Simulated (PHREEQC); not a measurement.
PHREEQC input (ion-association model, wateq4f.dat):

```
SOLUTION 1
  temp 25
  units mol/kgw
  pH 7 charge
  C(4) 0.08
  K 0.081
  Cl 0.061
  Li 0.061
END
```

Output:

```
Initial solution 1.

-----------------------------Solution composition------------------------------

	Elements           Molality       Moles

	C(4)              8.000e-02   8.000e-02
	Cl                6.100e-02   6.100e-02
	K                 8.100e-02   8.100e-02
	Li                6.100e-02   6.100e-02

----------------------------Description of solution----------------------------

                                       pH  =   8.306      Charge balance
                                       pe  =   4.000
                        Activity of water  =   0.995
                 Ionic strength (mol/kgw)  =   1.436e-01
                       Mass of water (kg)  =   1.000e+00
                 Total alkalinity (eq/kg)  =   8.100e-02
                       Total CO2 (mol/kg)  =   8.000e-02
                       Temperature (°C)  =  25.00
                  Electrical balance (eq)  =  -6.205e-12
 Percent error, 100*(Cat-|An|)/(Cat+|An|)  =  -0.00
                               Iterations  =   5
                                  Total H  = 1.110902e+02
                                  Total O  = 5.574558e+01

----------------------------Distribution of species----------------------------

                                               Log       Log       Log    mole V
   Species          Molality    Activity  Molality  Activity     Gamma  cm³/mol

   OH-             2.751e-06   2.017e-06    -5.561    -5.695    -0.135     (0)
   H+              6.092e-09   4.938e-09    -8.215    -8.306    -0.091      0.00
   H2O             5.551e+01   9.952e-01     1.744    -0.002     0.000     18.07
C(4)          8.000e-02
   HCO3-           7.772e-02   5.956e-02    -1.109    -1.225    -0.116     (0)
   CO3-2           1.640e-03   5.656e-04    -2.785    -3.247    -0.462     (0)
   CO2             6.428e-04   6.644e-04    -3.192    -3.178     0.014     (0)
Cl            6.100e-02
   Cl-             6.100e-02   4.496e-02    -1.215    -1.347    -0.132     (0)
H(0)          3.340e-28
   H2              1.670e-28   1.726e-28   -27.777   -27.763     0.014     (0)
K             8.100e-02
   K+              8.100e-02   5.970e-02    -1.092    -1.224    -0.132     (0)
Li            6.100e-02
   Li+             6.100e-02   4.728e-02    -1.215    -1.325    -0.111     (0)
O(0)          2.680e-37
   O2              1.340e-37   1.385e-37   -36.873   -36.858     0.014     (0)

------------------------------Saturation indices-------------------------------

  Phase               SI** log IAP   log K(298 K,   1 atm)

  CO2(g)           -1.71     -3.18   -1.47  CO2
  H2(g)           -24.61    -27.76   -3.15  H2
  H2O(g)           -1.51     -0.00    1.51  H2O
  O2(g)           -33.97    -36.86   -2.89  O2

**For a gas, SI = log10(fugacity). Fugacity = pressure * phi / 1 atm.
  For ideal gases, phi = 1.
```

Precipitation was switched off in this run. Rows of some solids may be left out of the saturation table. The pe isn't typed and stays at its default of 4, so the indices of metals, sulfur and redox gases mean little.
